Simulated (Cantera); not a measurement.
What does this Cantera script print?

```python
import numpy as np
import cantera as ct

gas = ct.Solution("gri30.yaml")
gas.TP = 300, 140000
flame = ct.CounterflowDiffusionFlame(gas, width=0.02)
flame.fuel_inlet.X, flame.fuel_inlet.T = {'C2H6': 1}, 475
flame.oxidizer_inlet.X, flame.oxidizer_inlet.T = {'O2': 0.19, 'N2': 0.81}, 500
flame.set_refine_criteria(ratio=3, slope=0.12, curve=0.24, prune=0.03)
show = ['OH', 'H', 'NO', 'CO', 'C2H2']

rows = []
print(f"{'mdot':>8s}{'a_max':>10s}{'a_mean':>10s}{'Tmax/K':>9s}" + "".join(f"{s:>11s}" for s in show) + "   (peak mole fractions)")
for i, mdot in enumerate([0.35, 0.48, 0.67, 0.92, 1.3, 1.8, 2.4, 3.3, 4.6]):  # kg/m2/s on the oxidiser side
    flame.oxidizer_inlet.mdot, flame.fuel_inlet.mdot = mdot, 0.96 * mdot
    flame.solve(loglevel=0, auto=(i == 0))
    if flame.T.max() < max(475, 500) + 100:
        print(f"{mdot:8.3g}  no burning solution found from the previous one")
        break
    dT = np.abs(np.gradient(flame.T, flame.grid))
    rows.append([flame.strain_rate("max"), flame.strain_rate("mean"), flame.T.max(),
                 *(flame.X[gas.species_index(s)].max() for s in show), max(dT[0], dT[-1]) / dT.max()])
    print(f"{mdot:8.3g}{rows[-1][0]:10.1f}{rows[-1][1]:10.1f}{rows[-1][2]:9.1f}" + "".join(f"{x:11.3e}" for x in rows[-1][3:-1]))
```

Output:

```
    mdot     a_max    a_mean   Tmax/K         OH          H         NO         CO       C2H2   (peak mole fractions)
    0.35     203.6      33.8   2049.6  6.239e-03  3.338e-03  2.287e-04  5.172e-02  3.809e-02
    0.48     271.2      46.4   2030.7  6.256e-03  3.579e-03  2.159e-04  5.173e-02  3.632e-02
    0.67     368.1      64.7   2014.4  6.308e-03  3.851e-03  2.026e-04  5.198e-02  3.456e-02
    0.92     492.1      88.9   1997.7  6.311e-03  4.104e-03  1.876e-04  5.224e-02  3.285e-02
     1.3     674.0     125.6   1978.0  6.257e-03  4.363e-03  1.684e-04  5.263e-02  3.080e-02
     1.8     904.7     173.9   1956.0  6.116e-03  4.558e-03  1.470e-04  5.318e-02  2.867e-02
     2.4    1172.3     231.9   1934.6  5.926e-03  4.689e-03  1.260e-04  5.390e-02  2.653e-02
     3.3    1562.2     318.9   1907.8  5.626e-03  4.760e-03  1.009e-04  5.505e-02  2.381e-02
     4.6    2106.1     444.5   1874.7  5.184e-03  4.705e-03  7.331e-05  5.676e-02  2.051e-02
```

Cantera simulation using GRI-Mech 3.0 (53 species, 325 reactions); the numbers are that mechanism's predictions, not measurements. GRI-Mech 3.0 has no aromatics or soot, which form on the fuel side of real flames. The maximum strain rate includes the flame's own expansion and is several times the mean.
